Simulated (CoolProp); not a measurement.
The fluid at 138.62 K and 0.388 MPa is throttled through a valve to 0.121 MPa with no heat exchange. The same conditions are run with several fluids, on thermodynamics alone (safety and materials aside).

The numbers come from the reference Helmholtz-energy equation of state of each fluid (propane: Lemmon 2009; isobutane: Bücker 2006; dimethyl ether: Wu 2011; cis-2-butene: Lemmon 2005; 1-butene: Lemmon 2005) in CoolProp.

```
fluid           temperature change (K)  final density (kg/m³)
--------------  ----------------------  ---------------------
propane                           +0.2                      …
isobutane                         +0.2                      …
dimethyl ether                    +0.1                    874
cis-2-butene                      +0.1                      …
1-butene                          +0.1                      …
```

Q: Some entries are withheld; supply them.

A: 
- propane, final density (kg/m³): 679
- isobutane, final density (kg/m³): 717
- cis-2-butene, final density (kg/m³): 786
- 1-butene, final density (kg/m³): 763
